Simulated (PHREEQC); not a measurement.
PHREEQC input (ion-association model, phreeqc.dat):

```
SOLUTION 1
  temp 60
  units mmol/kgw
  pH 7 charge
  S(6) 54.88
  Zn 19.5
  Na 0.76
  Mn(2) 35
END
```

Output:

```
Initial solution 1.

-----------------------------Solution composition------------------------------

	Elements           Molality       Moles

	Mn(2)             3.500e-02   3.500e-02
	Na                7.600e-04   7.600e-04
	S(6)              5.488e-02   5.488e-02
	Zn                1.950e-02   1.950e-02

----------------------------Description of solution----------------------------

                                       pH  =   5.428      Charge balance
                                       pe  =   4.000
    Specific Conductance (µS/cm,  60°C)  = 8988
                        Density (g/cm³)  =   0.99128
                               Volume (L)  =   1.01736
                        Activity of water  =   0.999
                 Ionic strength (mol/kgw)  =   1.088e-01
                       Mass of water (kg)  =   1.000e+00
                 Total alkalinity (eq/kg)  =   1.909e-15
                       Temperature (°C)  =  60.00
                  Electrical balance (eq)  =  -9.797e-13
 Percent error, 100*(Cat-|An|)/(Cat+|An|)  =  -0.00
                               Iterations  =  10
                                  Total H  = 1.110125e+02
                                  Total O  = 5.572575e+01

----------------------------Distribution of species----------------------------

                                               Log       Log       Log    mole V
   Species          Molality    Activity  Molality  Activity     Gamma  cm³/mol

   H+              4.596e-06   3.733e-06    -5.338    -5.428    -0.090      0.00
   OH-             3.483e-08   2.583e-08    -7.458    -7.588    -0.130     -3.44
   H2O             5.551e+01   9.986e-01     1.744    -0.001     0.000     18.32
H(0)          1.409e-22
   H2              7.043e-23   7.221e-23   -22.152   -22.141     0.011     28.58
Mn(2)         3.500e-02
   MnSO4           1.768e-02   1.813e-02    -1.752    -1.742     0.011     12.23
   Mn+2            1.732e-02   6.384e-03    -1.761    -2.195    -0.433    -18.22
   MnOH+           7.369e-07   5.641e-07    -6.133    -6.249    -0.116     (0)
   Mn(OH)3-        2.531e-21   1.937e-21   -20.597   -20.713    -0.116     (0)
Na            7.600e-04
   Na+             7.215e-04   5.533e-04    -3.142    -3.257    -0.115      0.10
   NaSO4-          3.853e-05   2.972e-05    -4.414    -4.527    -0.113     14.45
   NaOH            1.394e-21   1.429e-21   -20.856   -20.845     0.011     (0)
O(0)          1.997e-38
   O2              9.986e-39   1.024e-38   -38.001   -37.990     0.011     32.38
S(6)          5.488e-02
   SO4-2           2.584e-02   8.786e-03    -1.588    -2.056    -0.469     17.56
   MnSO4           1.768e-02   1.813e-02    -1.752    -1.742     0.011     12.23
   ZnSO4           8.439e-03   8.653e-03    -2.074    -2.063     0.011     17.98
   Zn(SO4)2-2      1.434e-03   4.855e-04    -2.843    -3.314    -0.470      7.98
   NaSO4-          3.853e-05   2.972e-05    -4.414    -4.527    -0.113     14.45
   HSO4-           9.842e-06   7.508e-06    -5.007    -5.124    -0.118     41.75
Zn            1.950e-02
   Zn+2            9.613e-03   3.301e-03    -2.017    -2.481    -0.464    -26.48
   ZnSO4           8.439e-03   8.653e-03    -2.074    -2.063     0.011     17.98
   Zn(SO4)2-2      1.434e-03   4.855e-04    -2.843    -3.314    -0.470      7.98
   ZnOH+           1.366e-05   1.042e-05    -4.865    -4.982    -0.118     (0)
   Zn(OH)2         2.901e-09   2.974e-09    -8.537    -8.527     0.011     (0)
   Zn(OH)3-        3.299e-15   2.516e-15   -14.482   -14.599    -0.118     (0)
   Zn(OH)4-2       3.151e-22   1.067e-22   -21.502   -21.972    -0.470     (0)

------------------------------Saturation indices-------------------------------

  Phase               SI** log IAP   log K(333 K,   1 atm)

  H2(g)           -19.00    -22.14   -3.14  H2
  H2O(g)           -0.71     -0.00    0.71  H2O
  Hausmannite      -8.44     44.84   53.28  Mn3O4
  Manganite        -7.25     18.09   25.34  MnOOH
  O2(g)           -34.93    -37.99   -3.06  O2
  Pyrochroite      -6.54      8.66   15.20  Mn(OH)2
  Pyrolusite       -8.85     27.52   36.37  MnO2:H2O
  Zn(OH)2(e)       -3.13      8.37   11.50  Zn(OH)2

**For a gas, SI = log10(fugacity). Fugacity = pressure * phi / 1 atm.
  For ideal gases, phi = 1.
```

Precipitation was switched off in this run. Species that the database lacks are ignored. At this temperature some constants are extrapolated from 25 °C, and those without enthalpy data are left unchanged. Rows of some solids may be left out of the saturation table. The pe isn't typed and stays at its default of 4, so the indices of metals, sulfur and redox gases mean little. The printed conductance leaves out ions that have no diffusion coefficient in the database. Solids whose constants lack an enthalpy keep their 25 °C log K in the table.
